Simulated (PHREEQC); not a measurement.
Consider water at 25 °C with 0.00375 mol/kgw Al2(SO4)3, 7.9e-05 mol/kgw CuCl2, 5.6e-05 mol/kgw NaHCO3 and 0.005 mol/kgw NaCl. Closed to the air; pH follows from the charge balance.

The numbers come from PHREEQC with the ion-association model, wateq4f.dat.

Task: Give the saturation index SI = log(IAP/K) of Cu(OH)2 (Cu(OH)2), Tenorite (CuO), Gibbsite (Al(OH)3), Basaluminite (Al4(OH)10SO4), before anything precipitates. Which could form?

Result: Cu(OH)2 -4.79; Tenorite -3.77; Gibbsite +1.09; Basaluminite +3.23. Supersaturated: Gibbsite, Basaluminite. (pH 4.16.)
